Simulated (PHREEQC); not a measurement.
Part of a PHREEQC output (ion-association model, phreeqc.dat) (species under 1e-09 mol/kgw left out):

```
Initial solution 1.

-----------------------------Solution composition------------------------------

	Elements           Molality       Moles

	Cl                6.609e-02   6.609e-02
	F                 7.300e-03   7.300e-03
	N(-3)             6.740e-02   6.740e-02
	Na                7.387e-03   7.387e-03

----------------------------Description of solution----------------------------

                                       pH  =   7.846      Charge balance
                                       pe  =   4.000
    Specific Conductance (µS/cm,  20°C)  = 8111
                        Density (g/cm³)  =   0.99967
                               Volume (L)  =   1.00420
                        Activity of water  =   0.997
                 Ionic strength (mol/kgw)  =   7.337e-02
                       Mass of water (kg)  =   1.000e+00
                 Total alkalinity (eq/kg)  =   1.400e-03
                       Temperature (°C)  =  20.00
                  Electrical balance (eq)  =  -1.662e-13
 Percent error, 100*(Cat-|An|)/(Cat+|An|)  =  -0.00
                               Iterations  =   7
                                  Total H  = 1.112806e+02
                                  Total O  = 5.550622e+01

----------------------------Distribution of species----------------------------

                                               Log       Log       Log    mole V
   Species          Molality    Activity  Molality  Activity     Gamma  cm³/mol

   OH-             6.096e-07   4.792e-07    -6.215    -6.319    -0.105     -4.03
   H+              1.698e-08   1.425e-08    -7.770    -7.846    -0.076      0.00
   H2O             5.551e+01   9.975e-01     1.744    -0.001     0.000     18.05
Cl            6.609e-02
   Cl-             6.609e-02   5.221e-02    -1.180    -1.282    -0.102     18.12
F             7.300e-03
   F-              7.281e-03   5.723e-03    -2.138    -2.242    -0.105     -1.17
   NaF             1.919e-05   1.952e-05    -4.717    -4.710     0.007      7.06
   HF              1.100e-07   1.119e-07    -6.959    -6.951     0.007     12.26
   HF2-            2.944e-09   2.356e-09    -8.531    -8.628    -0.097     22.02
N(-3)         6.740e-02
   NH4+            6.600e-02   5.098e-02    -1.180    -1.293    -0.112     17.97
   NH3             1.400e-03   1.423e-03    -2.854    -2.847     0.007     24.19
Na            7.387e-03
   Na+             7.368e-03   5.926e-03    -2.133    -2.227    -0.095     -1.43
   NaF             1.919e-05   1.952e-05    -4.717    -4.710     0.007      7.06

------------------------------Saturation indices-------------------------------

  Phase               SI** log IAP   log K(293 K,   1 atm)

  H2(g)           -23.73    -26.82   -3.09  H2
  H2O(g)           -1.63     -0.00    1.63  H2O
  Halite           -5.08     -3.51    1.57  NaCl
  NH3(g)           -4.75     -2.85    1.90  NH3
  O2(g)           -37.53    -40.38   -2.85  O2

**For a gas, SI = log10(fugacity). Fugacity = pressure * phi / 1 atm.
  For ideal gases, phi = 1.
```

Problem. What share of the N does its main species hold, and what mean charge does dissolved N carry?

Solution. NH4+ holds 98 % of the N; over all its species the charge per N is 0.98.

This is a speciation only: nothing precipitates in the calculation. Rows of some solids may be left out of the saturation table. The pe isn't typed and stays at its default of 4, so the indices of metals, sulfur and redox gases mean little.
